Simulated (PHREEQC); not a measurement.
PHREEQC input (ion-association model, wateq4f.dat):

```
SOLUTION 1
  temp 25
  units mol/kgw
  pH 7 charge
  S(6) 0.21114
  Cl 0.087
  Fe(3) 0.029
  Mn(2) 0.00114
END
```

Output:

```
Initial solution 1.

-----------------------------Solution composition------------------------------

	Elements           Molality       Moles

	Cl                8.700e-02   8.700e-02
	Fe(3)             2.900e-02   2.900e-02
	Mn(2)             1.140e-03   1.140e-03
	S(6)              2.111e-01   2.111e-01

----------------------------Description of solution----------------------------

                                       pH  =   0.715      Charge balance
                                       pe  =   4.000
                        Activity of water  =   0.991
                 Ionic strength (mol/kgw)  =   3.383e-01
                       Mass of water (kg)  =   1.000e+00
                 Total alkalinity (eq/kg)  =  -4.780e-01
                       Temperature (°C)  =  25.00
                  Electrical balance (eq)  =   2.194e-13
 Percent error, 100*(Cat-|An|)/(Cat+|An|)  =   0.00
                               Iterations  =  13
                                  Total H  = 1.114325e+02
                                  Total O  = 5.635079e+01

----------------------------Distribution of species----------------------------

                                               Log       Log       Log    mole V
   Species          Molality    Activity  Molality  Activity     Gamma  cm³/mol

   H+              2.475e-01   1.925e-01    -0.606    -0.715    -0.109      0.00
   OH-             7.756e-14   5.151e-14   -13.110   -13.288    -0.178     (0)
   H2O             5.551e+01   9.907e-01     1.744    -0.004     0.000     18.07
Cl            8.700e-02
   Cl-             8.590e-02   5.771e-02    -1.066    -1.239    -0.173     (0)
   FeCl+2          8.689e-04   2.148e-04    -3.061    -3.668    -0.607     (0)
   MnCl+           7.799e-05   5.500e-05    -4.108    -4.260    -0.152     (0)
   FeCl2+          7.571e-05   5.538e-05    -4.121    -4.257    -0.136     (0)
   MnCl2           1.282e-06   1.386e-06    -5.892    -5.858     0.034     (0)
   FeCl3           2.957e-07   3.196e-07    -6.529    -6.495     0.034     (0)
   MnCl3-          3.123e-08   2.202e-08    -7.505    -7.657    -0.152     (0)
Fe(3)         2.900e-02
   FeHSO4+2        1.425e-02   4.080e-03    -1.846    -2.389    -0.543     (0)
   FeSO4+          1.122e-02   7.913e-03    -1.950    -2.102    -0.152     (0)
   Fe(SO4)2-       1.386e-03   1.013e-03    -2.858    -2.994    -0.136     (0)
   Fe+3            1.182e-03   1.233e-04    -2.927    -3.909    -0.982     (0)
   FeCl+2          8.689e-04   2.148e-04    -3.061    -3.668    -0.607     (0)
   FeCl2+          7.571e-05   5.538e-05    -4.121    -4.257    -0.136     (0)
   FeOH+2          1.656e-05   4.095e-06    -4.781    -5.388    -0.607     (0)
   FeCl3           2.957e-07   3.196e-07    -6.529    -6.495     0.034     (0)
   Fe2(OH)2+4      6.717e-08   4.513e-10    -7.173    -9.346    -2.173     (0)
   Fe(OH)2+        9.765e-09   6.977e-09    -8.010    -8.156    -0.146     (0)
   Fe3(OH)4+5      1.633e-12   6.578e-16   -11.787   -15.182    -3.395     (0)
   Fe(OH)3         4.278e-15   4.624e-15   -14.369   -14.335     0.034     (0)
   Fe(OH)4-        3.037e-23   2.170e-23   -22.518   -22.664    -0.146     (0)
H(0)          4.856e-13
   H2              2.428e-13   2.625e-13   -12.615   -12.581     0.034     (0)
Mn(2)         1.140e-03
   Mn+2            8.354e-04   2.339e-04    -3.078    -3.631    -0.553     (0)
   MnSO4           2.253e-04   2.435e-04    -3.647    -3.613     0.034     (0)
   MnCl+           7.799e-05   5.500e-05    -4.108    -4.260    -0.152     (0)
   MnCl2           1.282e-06   1.386e-06    -5.892    -5.858     0.034     (0)
   MnCl3-          3.123e-08   2.202e-08    -7.505    -7.657    -0.152     (0)
   MnOH+           4.387e-14   3.094e-14   -13.358   -13.510    -0.152     (0)
   Mn(OH)3-        7.162e-37   5.050e-37   -36.145   -36.297    -0.152     (0)
O(0)          0.000e+00
   O2              0.000e+00   0.000e+00   -67.260   -67.226     0.034     (0)
S(6)          2.111e-01
   HSO4-           1.582e-01   1.096e-01    -0.801    -0.960    -0.160     (0)
   SO4-2           2.443e-02   5.855e-03    -1.612    -2.232    -0.620     (0)
   FeHSO4+2        1.425e-02   4.080e-03    -1.846    -2.389    -0.543     (0)
   FeSO4+          1.122e-02   7.913e-03    -1.950    -2.102    -0.152     (0)
   Fe(SO4)2-       1.386e-03   1.013e-03    -2.858    -2.994    -0.136     (0)
   MnSO4           2.253e-04   2.435e-04    -3.647    -3.613     0.034     (0)

------------------------------Saturation indices-------------------------------

  Phase               SI** log IAP   log K(298 K,   1 atm)

  Birnessite      -36.38      7.22   43.60  MnO2
  Fe(OH)2.7Cl.3     0.68     -2.36   -3.04  Fe(OH)2.7Cl0.3
  Fe(OH)3(a)       -6.67     -1.77    4.89  Fe(OH)3
  Goethite         -0.77     -1.77   -1.00  FeOOH
  H2(g)            -9.43    -12.58   -3.15  H2
  H2O(g)           -1.51     -0.00    1.51  H2O
  Hausmannite     -58.22      2.81   61.03  Mn3O4
  Hematite          0.47     -3.54   -4.01  Fe2O3
  JarositeH        -7.25    -12.64   -5.39  (H3O)Fe3(SO4)2(OH)6
  Maghemite        -9.92     -3.54    6.39  Fe2O3
  Manganite       -22.83      2.51   25.34  MnOOH
  MnCl2:4H2O       -8.83     -6.12    2.71  MnCl2:4H2O
  MnSO4            -8.53     -5.86    2.67  MnSO4
  Nsutite         -35.34      7.22   42.56  MnO2
  O2(g)           -64.33    -67.23   -2.89  O2
  Pyrochroite     -17.41     -2.21   15.20  Mn(OH)2
  Pyrolusite      -34.16      7.22   41.38  MnO2

**For a gas, SI = log10(fugacity). Fugacity = pressure * phi / 1 atm.
  For ideal gases, phi = 1.
```

This is a speciation only: nothing precipitates in the calculation. Saturation is exceeded, for instance for Hematite (slow to form); the values hold only as long as no solid forms. Complexes and solids missing from the database can't appear. Rows of some solids may be left out of the saturation table. The pe isn't typed and stays at its default of 4, so the indices of metals, sulfur and redox gases mean little.
